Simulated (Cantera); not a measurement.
A perfectly stirred reactor is fed with 13.0 % C₂H₆, 0.260 % O₂, 86.7 % N₂, at 0.730 bar; it is held at 1350 K, and followed from long to short residence time.

Model: GRI-Mech 3.0 (53 species, 325 reactions), integrated in Cantera. GRI-Mech 3.0 stops at C3 and has no aromatics, soot or wall deposition, so with more carbon than oxygen in the feed, carbon stays in small species such as C2H2 where larger ones or solid carbon would form.

Predict: x(C₂H₆) at τ = 1.00 s; x(O₂) at τ = 1.00 s; x(C₂H₂) at τ = 1.00 s; x(CH₄) at τ = 1.00 s; x(CH₂O) at τ = 1.00 s; x(C₂H₆) at τ = 25.0 ms; x(O₂) at τ = 25.0 ms; x(C₂H₂) at τ = 25.0 ms; x(CH₄) at τ = 25.0 ms; x(CH₂O) at τ = 25.0 ms.


```json
{
 "x(C₂H₆) at τ = 1.00 s": "0.000529",
 "x(O₂) at τ = 1.00 s": "3.13e-5",
 "x(C₂H₂) at τ = 1.00 s": "0.0736",
 "x(CH₄) at τ = 1.00 s": "0.0317",
 "x(CH₂O) at τ = 1.00 s": "9.04e-7",
 "x(C₂H₆) at τ = 25.0 ms": "0.00705",
 "x(O₂) at τ = 25.0 ms": "0.000214",
 "x(C₂H₂) at τ = 25.0 ms": "0.0466",
 "x(CH₄) at τ = 25.0 ms": "0.0291",
 "x(CH₂O) at τ = 25.0 ms": "1.45e-5"
}
```
